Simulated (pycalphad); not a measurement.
Computed with pycalphad from the COST 507 light-alloy database (1999), at 1 atm. The data set is of 1999 and partly superseded. Kinetics are ignored, which matters at the lower temperatures.

### Question
Which phases does Al-47 at.% Mg hold at 202 °C, with what compositions and amounts?

### Answer
ALMG_BETA with 38.9 at.% Mg and ALMG_GAMMA with 54.7 at.% Mg. The lever rule gives (47 − 38.9)/(54.7 − 38.9) = 0.51 of ALMG_GAMMA and 0.49 of ALMG_BETA.

### Question
Which phases does Al-72 at.% Mg hold at 327 °C, with what compositions and amounts?

### Answer
ALMG_GAMMA with 59.2 at.% Mg and HCP_A3 with 93.2 at.% Mg. The lever rule gives (72 − 59.2)/(93.2 − 59.2) = 0.38 of HCP_A3 and 0.62 of ALMG_GAMMA.

### Question
Which phases does Al-21 at.% Mg hold at 98 °C, with what compositions and amounts?

### Answer
FCC_A1 with 1.4 at.% Mg and ALMG_BETA with 38.9 at.% Mg. The lever rule gives (21 − 1.4)/(38.9 − 1.4) = 0.52 of ALMG_BETA and 0.48 of FCC_A1.

### Question
Which phases does Al-15 at.% Mg hold at 327 °C, with what compositions and amounts?

### Answer
FCC_A1 with 8.9 at.% Mg and ALMG_BETA with 38.9 at.% Mg. The lever rule gives (15 − 8.9)/(38.9 − 8.9) = 0.20 of ALMG_BETA and 0.80 of FCC_A1.

Database names, with the compositions (at.%) that they take in these runs: ALMG_GAMMA: Mg 49-60 Al 40-51; ALMG_BETA: Al 61 Mg 39. FCC_A1 is fcc; HCP_A3 is hcp.
